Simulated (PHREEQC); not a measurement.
PHREEQC input (ion-association model, phreeqc.dat):

```
SOLUTION 1
  temp 30
  units mol/kgw
  pH 7 charge
  C(4) 0.021
  K 0.059
  Cl 0.012
END
```

Output:

```
Initial solution 1.

-----------------------------Solution composition------------------------------

	Elements           Molality       Moles

	C(4)              2.100e-02   2.100e-02
	Cl                1.200e-02   1.200e-02
	K                 5.900e-02   5.900e-02

----------------------------Description of solution----------------------------

                                       pH  =  11.478      Charge balance
                                       pe  =   4.000
    Specific Conductance (µS/cm,  30°C)  = 8379
                        Density (g/cm³)  =   0.99903
                               Volume (L)  =   1.00506
                        Activity of water  =   0.998
                 Ionic strength (mol/kgw)  =   7.933e-02
                       Mass of water (kg)  =   1.000e+00
                 Total alkalinity (eq/kg)  =   4.700e-02
                       Total CO2 (mol/kg)  =   2.100e-02
                       Temperature (°C)  =  30.00
                  Electrical balance (eq)  =  -2.516e-10
 Percent error, 100*(Cat-|An|)/(Cat+|An|)  =  -0.00
                               Iterations  =   8
                                  Total H  = 1.110188e+02
                                  Total O  = 5.557489e+01

----------------------------Distribution of species----------------------------

                                               Log       Log       Log    mole V
   Species          Molality    Activity  Molality  Activity     Gamma  cm³/mol

   OH-             5.673e-03   4.410e-03    -2.246    -2.356    -0.109     -3.62
   H+              3.987e-12   3.324e-12   -11.399   -11.478    -0.079      0.00
   H2O             5.551e+01   9.983e-01     1.744    -0.001     0.000     18.09
C(4)          2.100e-02
   CO3-2           2.033e-02   8.353e-03    -1.692    -2.078    -0.386     -3.98
   HCO3-           6.728e-04   5.387e-04    -3.172    -3.269    -0.097     25.43
   CO2             3.749e-09   3.818e-09    -8.426    -8.418     0.008     34.68
   (CO2)2          3.084e-19   3.141e-19   -18.511   -18.503     0.008     69.35
Cl            1.200e-02
   Cl-             1.200e-02   9.378e-03    -1.921    -2.028    -0.107     18.43
H(0)          1.462e-34
   H2              7.312e-35   7.447e-35   -34.136   -34.128     0.008     28.60
K             5.900e-02
   K+              5.900e-02   4.599e-02    -1.229    -1.337    -0.108      9.37
O(0)          5.685e-23
   O2              2.842e-23   2.895e-23   -22.546   -22.538     0.008     30.77

------------------------------Saturation indices-------------------------------

  Phase               SI** log IAP   log K(303 K,   1 atm)

  CO2(g)           -6.89     -8.42   -1.52  CO2
  H2(g)           -31.02    -34.13   -3.11  H2
  H2O(g)           -1.38     -0.00    1.38  H2O
  O2(g)           -19.61    -22.54   -2.93  O2
  Sylvite          -4.29     -3.37    0.92  KCl

**For a gas, SI = log10(fugacity). Fugacity = pressure * phi / 1 atm.
  For ideal gases, phi = 1.
```

This is a speciation only: nothing precipitates in the calculation. Complexes and solids missing from the database can't appear. Rows of some solids may be left out of the saturation table. The pe isn't typed and stays at its default of 4, so the indices of metals, sulfur and redox gases mean little.
